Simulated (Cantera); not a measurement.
An isothermal, constant-pressure homogeneous reactor starts with C2H4 : O2 : N2 = 0.018 : 0.0051 : 1 (molar parts), equivalence ratio 11, at 1250 K and 10.9 atm.

Cantera simulation using GRI-Mech 3.0 (53 species, 325 reactions); the numbers are that mechanism's predictions, not measurements. GRI-Mech 3.0 was tuned for natural gas; its chemistry of ethylene as a main component is partial and can be far from experiment. GRI-Mech 3.0 stops at C3 and has no aromatics, soot or wall deposition, so with more carbon than oxygen in the feed, carbon stays in small species such as C2H2 where larger ones or solid carbon would form.

x: mole fraction; the columns are a selection and need not sum to one.

```
t (s)      x C2H4      x O2     x N2O    x H2O     x CH4       x O    x CH3
--------  -------  --------  --------  -------  --------  --------  -------
0.000700   0.0121  0.000897   5.86e-9        …  0.000892   4.69e-8  1.80e-5
0.00219    0.0109  0.000214   6.93e-9  0.00212   0.00132   4.10e-9  5.80e-6
0.00687    0.0101   4.32e-5   6.98e-9  0.00217   0.00169  3.53e-10  2.21e-6
0.0215    0.00913   4.11e-6   6.27e-9  0.00218   0.00207  1.85e-11  1.07e-6
0.0675    0.00761   7.10e-8   4.50e-9  0.00217   0.00239    <1e-12  5.32e-7
0.211     0.00587  3.71e-11   1.73e-9  0.00216   0.00257    <1e-12  3.50e-7
0.662     0.00474    <1e-12  9.54e-11  0.00215   0.00285    <1e-12  3.31e-7
2.08      0.00436    <1e-12    <1e-12  0.00211   0.00349    <1e-12  3.41e-7
6.50      0.00384    <1e-12    <1e-12  0.00203   0.00464    <1e-12  3.45e-7
20.4      0.00317    <1e-12    <1e-12        …   0.00615    <1e-12  3.30e-7
63.8      0.00262    <1e-12    <1e-12        …   0.00747    <1e-12  3.15e-7
200       0.00243    <1e-12    <1e-12        …   0.00808    <1e-12  3.13e-7
```

Task: What belongs in the gaps?

Result: 
- 0.000700, x H2O: 0.00184
- 20.4, x H2O: 0.00186
- 63.8, x H2O: 0.00157
- 200, x H2O: 0.00121
